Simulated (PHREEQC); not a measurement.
Part of a PHREEQC output (ion-association model, phreeqc.dat) (species under 1e-09 mol/kgw left out):

```
Initial solution 1.

-----------------------------Solution composition------------------------------

	Elements           Molality       Moles

	K                 1.845e-01   1.845e-01
	N(5)              4.700e-04   4.700e-04
	P                 1.200e-01   1.200e-01

----------------------------Description of solution----------------------------

                                       pH  =   6.807      Charge balance
                                       pe  =   4.000
    Specific Conductance (µS/cm,  25°C)  = 15278
                        Density (g/cm³)  =   1.01147
                               Volume (L)  =   1.00726
                        Activity of water  =   0.995
                 Ionic strength (mol/kgw)  =   2.376e-01
                       Mass of water (kg)  =   1.000e+00
                 Total alkalinity (eq/kg)  =   6.400e-02
                       Temperature (°C)  =  25.00
                  Electrical balance (eq)  =   2.929e-13
 Percent error, 100*(Cat-|An|)/(Cat+|An|)  =   0.00
                               Iterations  =   7
                                  Total H  = 1.111884e+02
                                  Total O  = 5.598763e+01

----------------------------Distribution of species----------------------------

                                               Log       Log       Log    mole V
   Species          Molality    Activity  Molality  Activity     Gamma  cm³/mol

   H+              1.970e-07   1.558e-07    -6.706    -6.807    -0.102      0.00
   OH-             9.328e-08   6.464e-08    -7.030    -7.190    -0.159     -3.42
   H2O             5.551e+01   9.949e-01     1.744    -0.002     0.000     18.07
K             1.845e-01
   K+              1.790e-01   1.251e-01    -0.747    -0.903    -0.156      9.37
   KHPO4-          5.442e-03   4.004e-03    -2.264    -2.398    -0.133     38.81
N(5)          4.700e-04
   NO3-            4.700e-04   3.193e-04    -3.328    -3.496    -0.168     29.94
P             1.200e-01
   HPO4-2          5.856e-02   1.642e-02    -1.232    -1.785    -0.552      8.43
   H2PO4-          5.600e-02   4.120e-02    -1.252    -1.385    -0.133     33.91
   KHPO4-          5.442e-03   4.004e-03    -2.264    -2.398    -0.133     38.81
   PO4-3           1.098e-06   4.751e-08    -5.959    -7.323    -1.364    -19.60
   H3PO4           8.946e-07   9.450e-07    -6.048    -6.025     0.024     47.41

------------------------------Saturation indices-------------------------------

  Phase               SI** log IAP   log K(298 K,   1 atm)

  H2(g)           -21.66    -24.76   -3.10  H2
  H2O(g)           -1.51     -0.00    1.50  H2O
  O2(g)           -39.96    -42.85   -2.89  O2

**For a gas, SI = log10(fugacity). Fugacity = pressure * phi / 1 atm.
  For ideal gases, phi = 1.
```

Problem. What share of the K does its main species hold, and what mean charge does dissolved K carry?

Solution. K+ holds 97 % of the K; over all its species the charge per K is 0.94.

No solid was allowed to form. Species that the database lacks are ignored. Rows of some solids may be left out of the saturation table. The pe isn't typed and stays at its default of 4, so the indices of metals, sulfur and redox gases mean little.
